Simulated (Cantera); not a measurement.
Feed: 1 mol SF6, 0.094 mol H2O, 0.98 mol N2, at 773.15 K and 41000 Pa.

These are equilibrium values from Cantera (NASA tables, ideal gas, pure condensed phases), not measurements of a reactor. Candidate condensed phases: H2O, H2SO4, S; 62 gas species. The numbers say what is thermodynamically allowed, not how fast it happens.

Base state: N2 0.452, SF6 0.440, HF 0.0867, SO2F2 0.0217 (mole fractions); condensed: gas only.

What changes in the equilibrium state with this change: H2O from 0.094 to 1.4 mol?


```json
[
 {"species": "HF", "before": "0.0867", "after": "0.586"},
 {"species": "N2", "before": "0.452", "after": "0.205"},
 {"species": "SO2F2", "before": "0.0217", "after": "0.146"},
 {"species": "SF6", "before": "0.440", "after": "0.0628"},
 {"species": "H2F2", "before": "3.43e-7", "after": "1.56e-5"}
]
```

What changes in the equilibrium state with this change: H2O from 0.094 to 0.28 mol?


```tsv
species	before	after
N2	0.452	0.386
SF6	0.440	0.339
HF	0.0867	0.220
SO2F2	0.0217	0.0551
```

What changes in the equilibrium state with this change: temperature from 773.15 K to 2723 K?


```tsv
species	before	after
F	2.17e-9	0.711
N2	0.452	0.138
SF	<1e-9	0.0387
SF6	0.440	<1e-9
SF2	<1e-9	0.0337
S	<1e-9	0.0210
S2	<1e-9	0.0169
SO	<1e-9	0.0103
SO2F2	0.0217	8.11e-8
HF	0.0867	0.0266
SO2	<1e-9	0.00115
S2F2 (SSF2)	<1e-9	0.000780
SF3	<1e-9	0.000545
O	<1e-9	0.000199
NO	<1e-9	9.64e-5
```
The tables' values for S2F2 (SSF2), SF3, SOF2, FS2F (FSSF) are old estimates; treat these amounts as uncertain.
